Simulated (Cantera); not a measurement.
What does this Cantera script print?

```python
import numpy as np
import cantera as ct

gas_names = """
    NO O2 N NO2
""".split()
cond_names = """
    V2O3(s) V2O3(L) V2O5(s) V2O5(L) V(cr) V(L) VO(s) VO(L) V2O4(I) V2O4(II) V2O4(L) VN(s)
""".split()


# ... load() reads the species with a 1 bar reference pressure and builds the phases ...
species = {s.name: s for s in load("nasa_gas.yaml", gas_names) + load("nasa_condensed.yaml", cond_names)}
# Each term lists the table entries of one substance; the one whose range holds T is used.
reactions = {
    '5 V2O3 = 3 V2O5 + 4 V':
        [(-5, ['V2O3(s)', 'V2O3(L)']), (3, ['V2O5(s)', 'V2O5(L)']), (4, ['V(cr)', 'V(L)'])],
    '3 V + V2O5 = 5 VO':
        [(-3, ['V(cr)', 'V(L)']), (-1, ['V2O5(s)', 'V2O5(L)']), (5, ['VO(s)', 'VO(L)'])],
    '2 NO(g) + V2O4 = 3 O2(g) + 2 VN':
        [(-2, ['NO']), (-1, ['V2O4(I)', 'V2O4(II)', 'V2O4(L)']), (3, ['O2']), (2, ['VN(s)'])],
    '4 N(g) + V2O4 = 2 NO2(g) + 2 VN':
        [(-4, ['N']), (-1, ['V2O4(I)', 'V2O4(II)', 'V2O4(L)']), (2, ['NO2']), (2, ['VN(s)'])],
}


def pick(names, T):
    return next(species[n] for n in names if species[n].thermo.min_temp <= T <= species[n].thermo.max_temp)


results = []
for label, terms in reactions.items():
    print(label)
    print("     T/K   dH/kJ  dS/(J/K)   dG/kJ   log10 K")
    for T in [300, 1400, 1475, 1550, 1625, 1700, 1775, 1850, 1925]:
        used = [(nu, pick(names, T)) for nu, names in terms]
        dH = sum(nu * s.thermo.h(T) for nu, s in used) / 1e6
        dS = sum(nu * s.thermo.s(T) for nu, s in used) / 1e3
        dG = dH - T * dS / 1e3
        logK = -dG * 1e6 / (ct.gas_constant * T * np.log(10))
        results.append((label, T, dH, dS, dG, logK, [s.name for _, s in used]))
        print(f"{T:8g} {dH:8.1f} {dS:8.1f} {dG:8.1f} {logK:8.2f}")
```

Output:

```
5 V2O3 = 3 V2O5 + 4 V
     T/K   dH/kJ  dS/(J/K)   dG/kJ   log10 K
     300   1442.0     16.4   1437.1  -250.22
    1400   1613.7    188.0   1350.5   -50.39
    1475   1610.3    185.6   1336.5   -47.33
    1550   1606.2    182.9   1322.6   -44.57
    1625   1601.4    179.9   1309.0   -42.08
    1700   1595.9    176.6   1295.7   -39.81
    1775   1589.8    173.1   1282.5   -37.74
    1850   1583.1    169.4   1269.7   -35.85
    1925   1575.7    165.5   1257.1   -34.11
3 V + V2O5 = 5 VO
     T/K   dH/kJ  dS/(J/K)   dG/kJ   log10 K
     300   -608.3    -21.9   -601.7   104.76
    1400   -646.2    -56.6   -566.9    21.15
    1475   -642.9    -54.3   -562.8    19.93
    1550   -639.4    -52.0   -558.8    18.83
    1625   -635.6    -49.6   -555.0    17.84
    1700   -631.6    -47.2   -551.4    16.94
    1775   -627.3    -44.8   -547.9    16.12
    1850   -622.9    -42.3   -544.6    15.38
    1925   -618.3    -39.8   -541.6    14.69
2 NO(g) + V2O4 = 3 O2(g) + 2 VN
     T/K   dH/kJ  dS/(J/K)   dG/kJ   log10 K
     300    810.3    164.9    760.9  -132.47
    1400    782.7    112.2    625.6   -23.34
    1475    781.5    111.4    617.2   -21.86
    1550    780.4    110.6    608.9   -20.52
    1625    779.3    109.9    600.6   -19.31
    1700    778.2    109.3    592.4   -18.20
    1775    777.1    108.7    584.2   -17.19
    1850    662.9     45.8    578.1   -16.32
    1925    659.3     43.9    574.8   -15.60
4 N(g) + V2O4 = 2 NO2(g) + 2 VN
     T/K   dH/kJ  dS/(J/K)   dG/kJ   log10 K
     300   -829.5   -162.1   -780.9   135.96
    1400   -878.3   -250.0   -528.3    19.71
    1475   -880.2   -251.3   -509.5    18.04
    1550   -882.0   -252.5   -490.6    16.53
    1625   -883.7   -253.6   -471.6    15.16
    1700   -885.4   -254.6   -452.5    13.90
    1775   -887.0   -255.6   -433.4    12.75
    1850  -1001.8   -318.7   -412.2    11.64
    1925  -1005.9   -320.9   -388.2    10.53
```

Source: NASA polynomial tables (part measured, part estimated), evaluated in Cantera. VN, VO: taken at fixed stoichiometry. Condensed species are held in their standard states even where they would react or evaporate.
